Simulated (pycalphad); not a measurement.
Effect of Cu content in Mg-Cu-Si

CALPHAD calculation (pycalphad, COST 507 light-alloy database (1999)), 1 atm. These are 1990s assessments: newer ones move some temperatures and phases. Amounts are mole fractions of atoms.

| alloy | liquidus (K) | first solid | solidus (K) | phases at 425 K |
|---|---|---|---|---|
| Mg-6.73Cu-4.67Si (at.%) | 981 | MG2SI | 752 | HCP_A3 0.66, CUMG2 0.20, MG2SI 0.14 |
| Mg-13.46Cu-4.67Si (at.%) | 925 | MG2SI | 752 | HCP_A3 0.46, CUMG2 0.40, MG2SI 0.14 |
| Mg-20.19Cu-4.67Si (at.%) | ___ | MG2SI | 752 | ___ |

Q: Fill in the missing entries.

A: 
- Mg-20.19Cu-4.67Si (at.%), liquidus (K): 880
- Mg-20.19Cu-4.67Si (at.%), phases at 425 K: CUMG2 0.61, HCP_A3 0.25, MG2SI 0.14

Database names, with the compositions (at.%) that they take in these runs: MG2SI: Mg 67 Si 33; CUMG2: Mg 67 Cu 33. HCP_A3 is hcp.
